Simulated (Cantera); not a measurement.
Input: 1 mol Cu, 0.16 mol NH₃, 51 mol CO.

These are equilibrium values from Cantera (NASA tables, ideal gas, pure condensed phases), not measurements of a reactor. Candidate condensed phases: C, C₆H₆, C₇H₈, C₈H₁₈, Cu, CuO, Cu(OH)₂, Cu₂O, H₂O; 139 gas species. Equilibrium is a limit: real reactors are often held back by kinetics, nucleation or transport.

Stable condensed phases, one row left out:

```
T in K \ P in Pa
              10      35     120     440    1600    5500   19000   68000  240000  850000 3000000
   2000        A       A       A       A       A       A       A       B       B       C       C
   1900        A       A       A       A       A       A       B       B       B       C       C
   1700        A       A       A       A       B       B       B       B       C       C       C
   1600        A       A       A       B       B       B       B       C       C       C       C
   1500        A       A       B       B       B       B       C       C       C       C       C
   1400        B       B       B       B       B       B       C       C       C       C       C
   1300        B       B       B       B       B       C       C       C       C       C       C
   1200        B       B       B       B       C       C       C       C       C       C       C
   1100        B       B       C       C       C       C       C       C       C       C       C
   1000        B       C       C       C       C       C       C       C       C       C       C
    900        C       C       C       C       C       C       C       C       C       C       C
    800        C       C       C       C       C       C       C       C       C       C       C
    700        C       C       C       C       C       C       C       C       C       C       C
```

A: gas only; B: Cu; C: C + Cu.

Q: Give the row for 1800 K.

A: 10: gas only; 35: gas only; 120: gas only; 440: gas only; 1600: gas only; 5500: Cu; 19000: Cu; 68000: Cu; 240000: C + Cu; 850000: C + Cu; 3000000: C + Cu.
